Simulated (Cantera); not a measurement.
Input: 1 mol SiH₄, 1.9 mol CH₄, 25 mol H₂.

Equilibrium computed with Cantera from the NASA thermochemical tables; the gas is ideal and each condensed phase is pure. Candidate condensed phases: C, C₆H₆, C₇H₈, C₈H₁₈, Si, SiC; 87 gas species. Rates play no part.

Task: What condenses at these points (T in K, P in Pa): (1050, 100000); (1950, 320); (2400, 320); (900, 320); (1200, 1000); (900, 3200)?

Result: 
| T (K) | P in Pa | condensed phases | Si condensed (%) |
|---|---|---|---|
| 1050 | 100000 | SiC | 100.0 |
| 1950 | 320 | C + SiC | 98.8 |
| 2400 | 320 | C | 0.0 |
| 900 | 320 | C + SiC | 100.0 |
| 1200 | 1000 | C + SiC | 100.0 |
| 900 | 3200 | C + SiC | 100.0 |
